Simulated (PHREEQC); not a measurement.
PHREEQC input (ion-association model, wateq4f.dat):

```
SOLUTION 1
  temp 70
  units mol/kgw
  pH 7 charge
  Cl 0.085
  S(6) 0.0954
  Cu(2) 0.094
  Mg 0.0014
  C(4) 1 CO2(g) -3.4
END
```

Output (species under 1e-08 mol/kgw left out):

```
Initial solution 1.

-----------------------------Solution composition------------------------------

	Elements           Molality       Moles

	C(4)              5.373e-06   5.373e-06  Equilibrium with CO2(g)
	Cl                8.500e-02   8.500e-02
	Cu(2)             9.400e-02   9.400e-02
	Mg                1.400e-03   1.400e-03
	S(6)              9.540e-02   9.540e-02

----------------------------Description of solution----------------------------

                                       pH  =   1.615      Charge balance
                                       pe  =   4.000
                        Activity of water  =   0.995
                 Ionic strength (mol/kgw)  =   2.375e-01
                       Mass of water (kg)  =   1.000e+00
                 Total alkalinity (eq/kg)  =  -8.500e-02
                       Total CO2 (mol/kg)  =   5.373e-06
                       Temperature (°C)  =  70.00
                  Electrical balance (eq)  =   1.373e-11
 Percent error, 100*(Cat-|An|)/(Cat+|An|)  =   0.00
                               Iterations  =  10
                                  Total H  = 1.110974e+02
                                  Total O  = 5.588783e+01

----------------------------Distribution of species----------------------------

                                               Log       Log       Log    mole V
   Species          Molality    Activity  Molality  Activity     Gamma  cm³/mol

   H+              3.127e-02   2.428e-02    -1.505    -1.615    -0.110      0.00
   H2O             5.551e+01   9.955e-01     1.744    -0.002     0.000     18.43
C(4)          5.373e-06
   CO2             5.372e-06   5.674e-06    -5.270    -5.246     0.024     (0)
Cl            8.500e-02
   Cl-             6.570e-02   4.450e-02    -1.182    -1.352    -0.169     (0)
   CuCl+           1.843e-02   1.262e-02    -1.735    -1.899    -0.164     (0)
   CuCl2           4.358e-04   4.603e-04    -3.361    -3.337     0.024     (0)
   CuCl3-          2.121e-07   1.453e-07    -6.674    -6.838    -0.164     (0)
Cu(2)         9.400e-02
   Cu+2            5.494e-02   1.554e-02    -1.260    -1.809    -0.549     (0)
   CuSO4           2.020e-02   2.134e-02    -1.695    -1.671     0.024     (0)
   CuCl+           1.843e-02   1.262e-02    -1.735    -1.899    -0.164     (0)
   CuCl2           4.358e-04   4.603e-04    -3.361    -3.337     0.024     (0)
   CuCl3-          2.121e-07   1.453e-07    -6.674    -6.838    -0.164     (0)
Mg            1.400e-03
   Mg+2            7.246e-04   2.165e-04    -3.140    -3.665    -0.525     (0)
   MgSO4           6.754e-04   7.133e-04    -3.170    -3.147     0.024     (0)
S(6)          9.540e-02
   HSO4-           5.373e-02   3.747e-02    -1.270    -1.426    -0.157     (0)
   SO4-2           2.079e-02   5.134e-03    -1.682    -2.290    -0.607     (0)
   CuSO4           2.020e-02   2.134e-02    -1.695    -1.671     0.024     (0)
   MgSO4           6.754e-04   7.133e-04    -3.170    -3.147     0.024     (0)

------------------------------Saturation indices-------------------------------

  Phase               SI** log IAP   log K(343 K,   1 atm)

  Antlerite        -9.55     -1.26    8.29  Cu3(OH)4SO4
  Atacamite        -5.67     -0.13    5.54  Cu2(OH)3Cl
  Azurite         -19.64    -18.85    0.78  Cu3(OH)2(CO3)2
  Brochantite     -15.19      0.15   15.34  Cu4(OH)6SO4
  Brucite         -14.67     -0.44   14.24  Mg(OH)2
  Chalcanthite     -1.61     -4.11   -2.50  CuSO4:5H2O
  CO2(g)           -3.40     -5.25   -1.85  CO2
  Cu(OH)2          -5.76      1.42    7.17  Cu(OH)2
  CuCO3           -10.63    -20.26   -9.63  CuCO3
  CuOCuSO4        -10.79     -2.68    8.11  CuO:CuSO4
  CuSO4            -5.36     -4.10    1.27  CuSO4
  Epsomite         -4.10     -5.97   -1.87  MgSO4:7H2O
  H2(g)           -11.23    -14.55   -3.32  H2
  H2O(g)           -0.50     -0.00    0.50  H2O
  Langite         -12.83      0.15   12.98  Cu4(OH)6SO4:H2O
  Magnesite       -13.50    -22.12   -8.62  MgCO3
  Malachite       -11.97     -8.72    3.25  Cu2(OH)2CO3
  Melanothallite   -7.06     -4.51    2.55  CuCl2
  O2(g)           -47.58    -50.67   -3.09  O2
  Tenorite         -4.74      1.42    6.16  CuO

**For a gas, SI = log10(fugacity). Fugacity = pressure * phi / 1 atm.
  For ideal gases, phi = 1.
```

Precipitation was switched off in this run. Constants without temperature data keep their 25 °C values here. Rows of some solids may be left out of the saturation table. The pe isn't typed and stays at its default of 4, so the indices of metals, sulfur and redox gases mean little. Solids whose constants lack an enthalpy keep their 25 °C log K in the table.
